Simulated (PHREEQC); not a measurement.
Part of a PHREEQC output (ion-association model, phreeqc.dat) (species under 1e-09 mol/kgw left out):

```
Initial solution 1.

-----------------------------Solution composition------------------------------

	Elements           Molality       Moles

	Cd                1.200e-02   1.200e-02
	N(5)              2.400e-02   2.400e-02

----------------------------Description of solution----------------------------

                                       pH  =   6.123      Charge balance
                                       pe  =   4.000
    Specific Conductance (µS/cm,  25°C)  = 2482
                        Density (g/cm³)  =   0.99938
                               Volume (L)  =   1.00346
                        Activity of water  =   0.999
                 Ionic strength (mol/kgw)  =   3.532e-02
                       Mass of water (kg)  =   1.000e+00
                 Total alkalinity (eq/kg)  =   1.969e-13
                       Temperature (°C)  =  25.00
                  Electrical balance (eq)  =   3.856e-11
 Percent error, 100*(Cat-|An|)/(Cat+|An|)  =   0.00
                               Iterations  =   4
                                  Total H  = 1.110124e+02
                                  Total O  = 5.557822e+01

----------------------------Distribution of species----------------------------

                                               Log       Log       Log    mole V
   Species          Molality    Activity  Molality  Activity     Gamma  cm³/mol

   H+              8.682e-07   7.534e-07    -6.061    -6.123    -0.062      0.00
   OH-             1.610e-08   1.343e-08    -7.793    -7.872    -0.079     -3.92
   H2O             5.551e+01   9.994e-01     1.744    -0.000     0.000     18.07
Cd            1.200e-02
   Cd+2            1.166e-02   5.827e-03    -1.933    -2.235    -0.301    -18.32
   CdNO3+          3.419e-04   2.875e-04    -3.466    -3.541    -0.075     17.66
   CdOH+           7.647e-07   6.430e-07    -6.117    -6.192    -0.075     (0)
   Cd2OH+3         8.734e-08   1.835e-08    -7.059    -7.736    -0.678     (0)
N(5)          2.400e-02
   NO3-            2.366e-02   1.964e-02    -1.626    -1.707    -0.081     29.64
   CdNO3+          3.419e-04   2.875e-04    -3.466    -3.541    -0.075     17.66

------------------------------Saturation indices-------------------------------

  Phase               SI** log IAP   log K(298 K,   1 atm)

  Cd(OH)2          -3.64     10.01   13.65  Cd(OH)2
  H2(g)           -20.29    -23.40   -3.10  H2
  H2O(g)           -1.50     -0.00    1.50  H2O
  O2(g)           -42.70    -45.59   -2.89  O2

**For a gas, SI = log10(fugacity). Fugacity = pressure * phi / 1 atm.
  For ideal gases, phi = 1.
```

Problem. What share of the N does its main species hold, and what mean charge does dissolved N carry?

Solution. NO3- holds 99 % of the N; over all its species the charge per N is -0.97.

This is a speciation only: nothing precipitates in the calculation. Complexes and solids missing from the database can't appear. Rows of some solids may be left out of the saturation table. The pe isn't typed and stays at its default of 4, so the indices of metals, sulfur and redox gases mean little.
